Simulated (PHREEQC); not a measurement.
Part of a PHREEQC output (ion-association model, phreeqc.dat) (species under 1e-09 mol/kgw left out):

```
Initial solution 1.

-----------------------------Solution composition------------------------------

	Elements           Molality       Moles

	F                 3.900e-01   3.900e-01
	Na                1.300e-01   1.300e-01

----------------------------Description of solution----------------------------

                                       pH  =   2.566      Charge balance
                                       pe  =   4.000
    Specific Conductance (µS/cm,  20°C)  = 8450
                        Density (g/cm³)  =   1.00537
                               Volume (L)  =   1.00526
                        Activity of water  =   0.992
                 Ionic strength (mol/kgw)  =   1.303e-01
                       Mass of water (kg)  =   1.000e+00
                 Total alkalinity (eq/kg)  =  -2.600e-01
                       Temperature (°C)  =  20.00
                  Electrical balance (eq)  =   2.609e-15
 Percent error, 100*(Cat-|An|)/(Cat+|An|)  =   0.00
                               Iterations  =   8
                                  Total H  = 1.112724e+02
                                  Total O  = 5.550622e+01

----------------------------Distribution of species----------------------------

                                               Log       Log       Log    mole V
   Species          Molality    Activity  Molality  Activity     Gamma  cm³/mol

   H+              3.329e-03   2.716e-03    -2.478    -2.566    -0.088      0.00
   H2O             5.551e+01   9.921e-01     1.744    -0.003     0.000     18.05
F             3.900e-01
   HF              2.014e-01   2.075e-01    -0.696    -0.683     0.013     12.26
   F-              7.496e-02   5.569e-02    -1.125    -1.254    -0.129     -1.09
   HF2-            5.532e-02   4.251e-02    -1.257    -1.371    -0.114     22.11
   NaF             3.047e-03   3.140e-03    -2.516    -2.503     0.013      7.06
Na            1.300e-01
   Na+             1.270e-01   9.799e-02    -0.896    -1.009    -0.112     -1.31
   NaF             3.047e-03   3.140e-03    -2.516    -2.503     0.013      7.06

------------------------------Saturation indices-------------------------------

  Phase               SI** log IAP   log K(293 K,   1 atm)

  H2(g)           -13.17    -16.26   -3.09  H2
  H2O(g)           -1.64     -0.00    1.63  H2O
  O2(g)           -58.65    -61.51   -2.85  O2

**For a gas, SI = log10(fugacity). Fugacity = pressure * phi / 1 atm.
  For ideal gases, phi = 1.
```

Problem. What share of the Na does its main species hold, and what mean charge does dissolved Na carry?

Solution. Na+ holds 98 % of the Na; over all its species the charge per Na is 0.98.

This is a speciation only: nothing precipitates in the calculation. Rows of some solids may be left out of the saturation table. The pe isn't typed and stays at its default of 4, so the indices of metals, sulfur and redox gases mean little. The printed conductance leaves out ions that have no diffusion coefficient in the database.
